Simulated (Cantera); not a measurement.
A Cantera script and what it prints.

```python
import numpy as np
import cantera as ct

gas_names = """
    C CN CO CO2 C2 CCN CNC C2N2 C2O C3 C3O2 C4 C4N2 C5 Cu CuO Cu2 N NCO NO NO2 NO3 N2 N2O O O2 O3
""".split()
cond_names = """
    C(gr) Cu(cr) Cu(L) CuO(s) Cu2O(s) Cu2O(L)
""".split()


# ... load() reads the species with a 1 bar reference pressure and builds the phases ...
atoms = {
    'Cu2O': {'Cu': 2, 'O': 1},
    'C': {'C': 1},
    'N2': {'N': 2},
    'CO': {'C': 1, 'O': 1},
}
top_T = {'C(gr)': 4500, 'CuO(s)': 1390}  # K; cautious upper limits of use, not melting points


# ... equilibrate(T, P, feed) seeds the gas with the atoms and calls Mixture.equilibrate('TP', solver="vcs", rtol=1e-11, max_steps=5000) ...
results = []
feed = {'Cu2O': 1, 'C': 0.81, 'N2': 3.2, 'CO': 5.4}  # mol
T = 1898  # K
P = 133.322  # Pa
mix = equilibrate(T, P, feed)
results.append((T, P, feed, dict(zip(mix.species_names, mix.species_moles))))
x = sorted(zip(gas.X, gas.species_names), reverse=True)
print(f"T = {T:g} K  P = {P:g} Pa  gas = {mix.phase_moles(0):.4g} mol")
print("   x: " + "  ".join(f"{s} {v:.3e}" for v, s in x if v > 0.001))
print("   condensed (mol): " + ("  ".join(f"{mix.phase(i).name} {mix.phase_moles(i):.4g}"
      for i in range(1, mix.n_phases) if mix.phase_moles(i) > 1e-12) or "none"))
```

It prints:

```
T = 1898 K  P = 133.322 Pa  gas = 11.41 mol
   x: CO 5.277e-01  N2 2.805e-01  Cu 1.751e-01  CO2 1.665e-02
   condensed (mol): none
```

Method: chemical equilibrium by Gibbs-energy minimisation in Cantera with the NASA 1993 tables (ideal gas, pure condensed phases).
